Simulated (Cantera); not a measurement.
Source: NASA polynomial tables (part measured, part estimated), evaluated in Cantera. Values are per mole of reaction as written; species without (g) are pure solids or liquids, kept so even where they would boil at 1 bar.

3 H₂O(g) + O₃(g) + 3 Ca(g) → 3 Ca(OH)₂

| T (K) | ΔH° (kJ) | ΔS° (J/K) | ΔG° (kJ) | log10 K |
|---|---|---|---|---|
| 300 | -2907.9 | -1019.5 | -2602.1 | 453.05 |
| 350 | -2904.5 | -1008.9 | -2551.3 | 380.76 |
| 500 | -2891.2 | -977.7 | -2402.4 | 250.97 |
| 650 | [?] | [?] | [?] | [?] |
| 800 | [?] | [?] | [?] | [?] |
| 950 | -2843.9 | -910.7 | -1978.8 | 108.80 |

Problem. Some entries are withheld; supply them.

Solution. 
- 650, ΔH° (kJ): -2876.2
- 650, ΔS° (J/K): -951.4
- 650, ΔG° (kJ): -2257.8
- 650, log10 K: 181.43
- 800, ΔH° (kJ): -2860.5
- 800, ΔS° (J/K): -929.7
- 800, ΔG° (kJ): -2116.7
- 800, log10 K: 138.21
